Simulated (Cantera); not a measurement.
**Thermodynamics of carbon deposition, reforming and gasification, feed C2H4 + O2 + N2**

A closed system holds: 1 mol C2H4, 0.019 mol O2, 0.39 mol N2, at 22.0 bar.

Method: chemical equilibrium by Gibbs-energy minimisation in Cantera with the NASA 1993 tables (ideal gas, pure condensed phases). Candidate condensed phases: C, C6H6, C7H8, C8H18, H2O; 136 gas species. Kinetics and transport are ignored.

```csv
T (K),log p H2,log p CH4,log p N2,log p H2O,log p CO,n C(graphite)
873,0.70,1.04,0.73,-0.31,-1.63,1.20
923,0.81,0.99,0.71,-0.35,-1.35,1.26
973,0.91,0.93,0.69,-0.41,-1.11,1.33
1023,0.99,0.85,0.67,-0.49,-0.91,1.41
1073,1.05,0.76,0.65,-0.59,-0.76,1.48
1123,1.10,0.67,0.63,-0.73,-0.65,1.56
1173,1.14,0.57,0.62,-0.88,-0.57,1.63
1223,1.17,0.46,0.60,-1.05,-0.52,1.69
1273,1.19,0.35,0.59,-1.23,-0.49,1.74
1323,1.21,0.24,0.58,-1.41,-0.48,1.79
1373,1.22,0.14,0.57,-1.58,-0.47,1.82
1423,1.23,0.03,0.57,-1.75,-0.46,1.85
```
log p: log10 of the partial pressure in bar; n: condensed amount in mol.

From 873 K to 1423 K the condensed part is C(graphite). The main C-bearing gas is CH4 throughout. The share of C in condensed phases is highest at 1423 K (92.5 %) and lowest at 873 K (59.9 %).
